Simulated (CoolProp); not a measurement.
A single-stage vapour-compression cycle with the fluid: evaporating at 244.15 K (dew point), condensing at 308.15 K (bubble point), superheat 0 K, subcooling 0 K, compressor efficiency 0.7, no pressure losses. The same conditions are run with several fluids, on thermodynamics alone (safety and materials aside).

Computed with CoolProp (reference Helmholtz-energy equation of state of each fluid (R124: de Vries 1995; propylene: Lemmon 2013; R1234yf: Lemmon 2022; hydrogen chloride: Thol 2018; ammonia: Gao 2020; trans-2-butene: Lemmon 2005)).

```
fluid              cooling COP  pressure ratio  discharge temperature (K)  refrigerating effect (kJ/kg)  volumetric capacity (kJ/m³)
-----------------  -----------  --------------  -------------------------  ----------------------------  ---------------------------
R124                      1.93            11.0                      328.1                           104                          334
propylene                 1.91            6.68                      347.0                           258                         1250
R1234yf                   1.76            8.66                      320.7                          96.2                          586
hydrogen chloride         1.62            5.29                      433.4                           233                         5440
ammonia                   2.03            10.8                      481.7                          1060                         1150
trans-2-butene            2.08            11.5                      339.5                           288                          223
```
